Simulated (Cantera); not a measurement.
A closed system holds: 1 mol C, 0.086 mol NH3, 28 mol H2, equilibrated at 2975 K and 43.0 mbar.

Cantera equilibrium calculation (NASA polynomials, part measured and part estimated; ideal gas, pure solids and liquids). Candidate condensed phases: C, C6H6, C7H8, C8H18; 92 gas species. Kinetics and transport are ignored.

Base state: H 0.494, H2 0.492, C2H2 (acetylene) 0.00889, C2H 0.00148, HCN 0.00131, C3 0.000971, C 0.000519, N2 0.000303 (mole fractions); condensed: gas only.

Q: What changes in the equilibrium state with this change: C replaced by C2H2?

A: 
```json
[
 {"species": "H", "before": "0.494", "after": "0.490"},
 {"species": "H2", "before": "0.492", "after": "0.484"},
 {"species": "C2H2 (acetylene)", "before": "0.00889", "after": "0.0168"},
 {"species": "C5", "before": "5.15e-6", "after": "2.61e-5"},
 {"species": "C4H2", "before": "6.71e-5", "after": "0.000242"},
 {"species": "C3", "before": "0.000971", "after": "0.00257"}
]
```

Q: What changes in the equilibrium state with this change: C replaced by CO?

A: 
```json
[
 {"species": "H", "before": "0.494", "after": "0.490"},
 {"species": "H2", "before": "0.492", "after": "0.483"},
 {"species": "CO", "before": "0", "after": "0.0259"},
 {"species": "C2H2 (acetylene)", "before": "0.00889", "after": "3.12e-8"},
 {"species": "C3", "before": "0.000971", "after": "<1e-9"},
 {"species": "C2H", "before": "0.00148", "after": "5.25e-9"}
]
```
Further candidate phases: H2O.
